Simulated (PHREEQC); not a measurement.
# Metal-bearing waste water: speciation

Solution (20 °C): 0.22 mol/kgw FeCl3, 0.0059 mol/kgw NaHSO4, 0.00043 mol/kgw HCl and 0.0069 mol/kgw Na2SO4. Closed to the air; pH follows from the charge balance.

Computed with PHREEQC (ion-association model, wateq4f.dat).

Task: Give the saturation index SI = log(IAP/K) of Fe(OH)3(a) (Fe(OH)3), Jarosite-Na (NaFe3(SO4)2(OH)6), Hematite (Fe2O3), Halite (NaCl), before anything precipitates. Which could form?

Result: Fe(OH)3(a) -1.85; Jarosite-Na -0.74; Hematite +9.73; Halite -3.97. Supersaturated: Hematite. (pH 1.86.)

Caution: at this ionic strength the ion-association model is outside its range; a Pitzer model would be the better tool where its parameters exist.

A positive SI says that a solid can form, not how fast.
